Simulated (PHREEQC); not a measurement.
Part of a PHREEQC output (ion-association model, phreeqc.dat) (species under 1e-09 mol/kgw left out):

```
Initial solution 1.

-----------------------------Solution composition------------------------------

	Elements           Molality       Moles

	Al                7.600e-04   7.600e-04
	Cl                8.600e-03   8.600e-03
	F                 8.600e-04   8.600e-04
	S(6)              1.140e-03   1.140e-03

----------------------------Description of solution----------------------------

                                       pH  =   2.114      Charge balance
                                       pe  =   4.000
    Specific Conductance (µS/cm,  95°C)  = 10309
                        Density (g/cm³)  =   0.96216
                               Volume (L)  =   1.03980
                        Activity of water  =   1.000
                 Ionic strength (mol/kgw)  =   1.092e-02
                       Mass of water (kg)  =   1.000e+00
                 Total alkalinity (eq/kg)  =  -9.460e-03
                       Temperature (°C)  =  95.00
                  Electrical balance (eq)  =   1.525e-13
 Percent error, 100*(Cat-|An|)/(Cat+|An|)  =   0.00
                               Iterations  =  16
                                  Total H  = 1.110219e+02
                                  Total O  = 5.551078e+01

----------------------------Distribution of species----------------------------

                                               Log       Log       Log    mole V
   Species          Molality    Activity  Molality  Activity     Gamma  cm³/mol

   H+              8.577e-03   7.700e-03    -2.067    -2.114    -0.047      0.00
   H2O             5.551e+01   9.997e-01     1.744    -0.000     0.000     18.73
Al            7.600e-04
   AlF+2           4.782e-04   2.964e-04    -3.320    -3.528    -0.208     (0)
   AlF2+           1.704e-04   1.512e-04    -3.769    -3.821    -0.052     (0)
   Al+3            7.358e-05   2.785e-05    -4.133    -4.555    -0.422    -47.90
   AlSO4+          3.280e-05   2.901e-05    -4.484    -4.538    -0.053     (0)
   AlOH+2          3.117e-06   1.932e-06    -5.506    -5.714    -0.208    -31.00
   AlF3            1.523e-06   1.527e-06    -5.817    -5.816     0.001     (0)
   Al(SO4)2-       2.131e-07   1.885e-07    -6.671    -6.725    -0.053     (0)
   Al(OH)2+        1.319e-07   1.170e-07    -6.880    -6.932    -0.052     (0)
   AlHSO4+2        9.924e-08   6.029e-08    -7.003    -7.220    -0.216     (0)
Cl            8.600e-03
   Cl-             8.600e-03   7.583e-03    -2.066    -2.120    -0.055     16.65
F             8.600e-04
   AlF+2           4.782e-04   2.964e-04    -3.320    -3.528    -0.208     (0)
   AlF2+           1.704e-04   1.512e-04    -3.769    -3.821    -0.052     (0)
   HF              3.567e-05   3.576e-05    -4.448    -4.447     0.001     14.09
   AlF3            1.523e-06   1.527e-06    -5.817    -5.816     0.001     (0)
   F-              8.598e-07   7.574e-07    -6.066    -6.121    -0.055     -3.51
S(6)          1.140e-03
   HSO4-           8.501e-04   7.505e-04    -3.071    -3.125    -0.054     41.04
   SO4-2           2.565e-04   1.579e-04    -3.591    -3.802    -0.211     13.96
   AlSO4+          3.280e-05   2.901e-05    -4.484    -4.538    -0.053     (0)
   Al(SO4)2-       2.131e-07   1.885e-07    -6.671    -6.725    -0.053     (0)
   AlHSO4+2        9.924e-08   6.029e-08    -7.003    -7.220    -0.216     (0)

------------------------------Saturation indices-------------------------------

  Phase               SI** log IAP   log K(368 K,   1 atm)

  Al(OH)3(a)       -5.32      1.78    7.11  Al(OH)3
  Gibbsite         -3.15      1.78    4.93  Al(OH)3
  H2(g)           -12.51    -15.62   -3.11  H2
  H2O(g)           -0.08     -0.00    0.08  H2O
  O2(g)           -39.73    -42.84   -3.11  O2

**For a gas, SI = log10(fugacity). Fugacity = pressure * phi / 1 atm.
  For ideal gases, phi = 1.
```

What share of the F does its main species hold, and what mean charge does dissolved F carry?

AlF+2 holds 56 % of the F; over all its species the charge per F is 1.31.

This is a speciation only: nothing precipitates in the calculation. Species that the database lacks are ignored. Constants without temperature data keep their 25 °C values here. Fluoro complexes past AlF4- and FeF3 are missing from the database. Rows of some solids may be left out of the saturation table. The pe isn't typed and stays at its default of 4, so the indices of metals, sulfur and redox gases mean little. The printed conductance leaves out ions that have no diffusion coefficient in the database. Solids whose constants lack an enthalpy keep their 25 °C log K in the table.
